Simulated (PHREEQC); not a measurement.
Predominance of Fe at 25 °C: total Fe 4e-05 mol/kgw, in an inert sodium salt; pH is set by adding NaOH or an inert acid, and the ionic strength runs from 0.0011 to 0.14 mol/kgw over the map. No CO2 enters from the air. The second axis is log10 of total F in mol/kgw; Fe is present as Fe(3), under 0.21 atm of O2. Only these solids could form: Goethite.  Each point names the form that holds most of the Fe.

Equilibrium calculation in PHREEQC: ion-association model, wateq4f.dat.

```
log total F | pH from 1 to 13 in steps of 0.75
  -2.6 | c  d  d  a  a  a  a  a  a  a  a  a  a  a  a  a  a
  -3.1 | c  c  a  a  a  a  a  a  a  a  a  a  a  a  a  a  a
  -3.6 | c  a  a  a  a  a  a  a  a  a  a  a  a  a  a  a  a
  -4.1 | b  a  a  a  a  a  a  a  a  a  a  a  a  a  a  a  a
  -4.6 | b  a  a  a  a  a  a  a  a  a  a  a  a  a  a  a  a
  -5.1 | b  a  a  a  a  a  a  a  a  a  a  a  a  a  a  a  a
  -5.6 | b  a  a  a  a  a  a  a  a  a  a  a  a  a  a  a  a
  -6.1 | b  a  a  a  a  a  a  a  a  a  a  a  a  a  a  a  a
  -6.6 | b  a  a  a  a  a  a  a  a  a  a  a  a  a  a  a  a
  -7.1 | b  a  a  a  a  a  a  a  a  a  a  a  a  a  a  a  a
  -7.6 | b  a  a  a  a  a  a  a  a  a  a  a  a  a  a  a  a
  -8.1 | b  a  a  a  a  a  a  a  a  a  a  a  a  a  a  a  a
  -8.6 | b  a  a  a  a  a  a  a  a  a  a  a  a  a  a  a  a
```

Key: a = Goethite (solid), b = Fe+3, c = FeF+2, d = FeF2+.

Phases and species missing from the database can't appear, and slow reactions may keep a real system off this map. Fluoro complexes past AlF4- and FeF3 are missing from the database.
